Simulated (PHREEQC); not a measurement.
Part of a PHREEQC output (ion-association model, phreeqc.dat) (species under 1e-09 mol/kgw left out):

```
Initial solution 1.

-----------------------------Solution composition------------------------------

	Elements           Molality       Moles

	F                 6.410e-03   6.410e-03
	K                 2.200e-04   2.200e-04
	N(-3)             3.100e-03   3.100e-03
	P                 1.100e-04   1.100e-04
	S(6)              2.100e-01   2.100e-01
	Si                3.500e-05   3.500e-05

----------------------------Description of solution----------------------------

                                       pH  =   0.733      Charge balance
                                       pe  =   4.000
    Specific Conductance (µS/cm,  25°C)  = 72867
                        Density (g/cm³)  =   1.00973
                               Volume (L)  =   1.01096
                        Activity of water  =   0.992
                 Ionic strength (mol/kgw)  =   2.667e-01
                       Mass of water (kg)  =   1.000e+00
                 Total alkalinity (eq/kg)  =  -4.232e-01
                       Temperature (°C)  =  25.00
                  Electrical balance (eq)  =   7.013e-18
 Percent error, 100*(Cat-|An|)/(Cat+|An|)  =   0.00
                               Iterations  =  12
                                  Total H  = 1.114482e+02
                                  Total O  = 5.634672e+01

----------------------------Distribution of species----------------------------

                                               Log       Log       Log    mole V
   Species          Molality    Activity  Molality  Activity     Gamma  cm³/mol

   H+              2.353e-01   1.851e-01    -0.628    -0.733    -0.104      0.00
   H2O             5.551e+01   9.923e-01     1.744    -0.003     0.000     18.07
F             6.410e-03
   HF              6.252e-03   6.648e-03    -2.204    -2.177     0.027     12.50
   F-              3.504e-05   2.395e-05    -4.455    -4.621    -0.165     -0.86
   SiF6-2          2.021e-05   5.439e-06    -4.694    -5.265    -0.570     44.40
   HF2-            8.296e-07   6.109e-07    -6.081    -6.214    -0.133     22.52
K             2.200e-04
   K+              2.096e-04   1.446e-04    -3.679    -3.840    -0.161      9.40
   KSO4-           1.036e-05   7.546e-06    -4.985    -5.122    -0.137     34.56
N(-3)         3.100e-03
   NH4+            2.858e-03   1.867e-03    -2.544    -2.729    -0.185     18.29
   NH4SO4-         2.425e-04   1.786e-04    -3.615    -3.748    -0.133     38.71
P             1.100e-04
   H3PO4           1.044e-04   1.110e-04    -3.981    -3.955     0.027     47.41
   H2PO4-          5.591e-06   4.074e-06    -5.253    -5.390    -0.137     33.97
S(6)          2.100e-01
   HSO4-           1.815e-01   1.336e-01    -0.741    -0.874    -0.133     40.71
   SO4-2           2.828e-02   7.426e-03    -1.549    -2.129    -0.581     16.34
   NH4SO4-         2.425e-04   1.786e-04    -3.615    -3.748    -0.133     38.71
   KSO4-           1.036e-05   7.546e-06    -4.985    -5.122    -0.137     34.56
Si            3.500e-05
   SiF6-2          2.021e-05   5.439e-06    -4.694    -5.265    -0.570     44.40
   H4SiO4          1.479e-05   1.573e-05    -4.830    -4.803     0.027     52.08

------------------------------Saturation indices-------------------------------

  Phase               SI** log IAP   log K(298 K,   1 atm)

  Chalcedony       -1.25     -4.80   -3.55  SiO2
  H2(g)            -9.51    -12.62   -3.10  H2
  H2O(g)           -1.51     -0.00    1.50  H2O
  NH3(g)          -13.04    -11.24    1.80  NH3
  O2(g)           -64.26    -67.16   -2.89  O2
  Quartz           -0.82     -4.80   -3.98  SiO2
  SiO2(a)          -2.08     -4.80   -2.71  SiO2

**For a gas, SI = log10(fugacity). Fugacity = pressure * phi / 1 atm.
  For ideal gases, phi = 1.
```

What share of the K does its main species hold, and what mean charge does dissolved K carry?

K+ holds 95 % of the K; over all its species the charge per K is 0.91.

Precipitation was switched off in this run. Species that the database lacks are ignored. SiF6-2 is the database's only silicon fluoride. Rows of some solids may be left out of the saturation table. The pe isn't typed and stays at its default of 4, so the indices of metals, sulfur and redox gases mean little.
